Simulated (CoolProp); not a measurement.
A single-stage vapour-compression cycle with the fluid: evaporating at 322.15 K (dew point), condensing at 385.15 K (bubble point), superheat 2 K, subcooling 0 K, compressor efficiency 0.6, no pressure losses. The same conditions are run with several fluids, on thermodynamics alone (safety and materials aside).

Values from CoolProp's reference Helmholtz-energy equation of state of each fluid (acetone: Lemmon 2006; tetrahydrofuran: Fiedler 2023; ethanol: Schroeder 2014; R1224YDZ: Akasaka 2023; propyne: Polt 1992; benzene: Thol 2012). The equations of Platzer and Polt are older, rougher fits.

| fluid | cooling COP | pressure ratio | discharge temperature (K) | refrigerating effect (kJ/kg) | volumetric capacity (kJ/m³) |
|---|---|---|---|---|---|
| acetone | 2.50 | 6.34 | 427.6 | 366 | 652 |
| tetrahydrofuran | 2.51 | 6.50 | 418.7 | 308 | 475 |
| ethanol | 2.60 | 11.9 | 481.4 | 709 | 344 |
| R1224YDZ | 1.80 | 4.63 | 388.8 | 71.5 | 1410 |
| propyne | 1.80 | 3.76 | 420.1 | 227 | 4470 |
| benzene | 2.51 | 7.07 | 417.1 | 298 | 306 |
